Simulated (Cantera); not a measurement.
Cantera run:

```python
import numpy as np
import cantera as ct

gas_names = [...]  # 148 gases of nasa_gas.yaml made of Al, C, H, N, O
cond_names = """
    AL(cr) AL(L) ALN(s) AL2O3(a) AL2O3(L) C(gr) C6H6(L) C7H8(L) C8H18(L),n-octa H2O(s) H2O(L)
""".split()


# ... load() reads the species with a 1 bar reference pressure and builds the phases ...
atoms = {
    'Al': {'AL': 1},
    'NH3': {'N': 1, 'H': 3},
    'CO': {'C': 1, 'O': 1},
}
top_T = {'ALN(s)': 2750, 'C(gr)': 4500}  # K; cautious upper limits of use, not melting points


# ... equilibrate(T, P, feed) seeds the gas with the atoms and calls Mixture.equilibrate('TP', solver="vcs", rtol=1e-11, max_steps=5000) ...
results = []
feed = {'Al': 1, 'NH3': 2.4, 'CO': 9.3}  # mol
T = 1948  # K
P = 24  # Pa
mix = equilibrate(T, P, feed)
results.append((T, P, feed, dict(zip(mix.species_names, mix.species_moles))))
print(gas.report(threshold=1e-05))
for i in range(1, mix.n_phases):
    print(f"{mix.phase(i).name:16s} {mix.phase_moles(i):12.5e} mol")
```

Result:

```
       temperature   1948 K
          pressure   24 Pa
           density   3.1683e-05 kg/m^3
  mean mol. weight   21.381 kg/kmol
   phase of matter   gas

                          1 kg             1 kmol
                     ---------------   ---------------
          enthalpy        6.4766e+05        1.3848e+07  J
   internal energy       -1.0986e+05       -2.3489e+06  J
           entropy             14669        3.1364e+05  J/K
    Gibbs function       -2.7928e+07       -5.9713e+08  J
 heat capacity c_p            1598.8             34185  J/K
 heat capacity c_v              1210             25871  J/K

                      mass frac. Y      mole frac. X     chem. pot. / RT
                     ---------------   ---------------   ---------------
                AL          0.081732          0.064768           -13.107
               ALH        0.00019246        0.00014702           -27.736
              AL2O        0.00032988        0.00010081           -63.986
                CO           0.79321           0.60549           -43.274
                 H          0.001603          0.034001           -14.629
               HCN        0.00012046          9.53e-05               -39
                H2          0.020489            0.2173           -29.258
                N2           0.10232          0.078091           -37.737
     [ +140 minor]        9.2939e-06        6.6838e-06

AL(L)             0.00000e+00 mol
ALN(s)            0.00000e+00 mol
AL2O3(a)          0.00000e+00 mol
C(gr)             0.00000e+00 mol
```

Cantera equilibrium calculation (NASA polynomials, part measured and part estimated; ideal gas, pure solids and liquids).
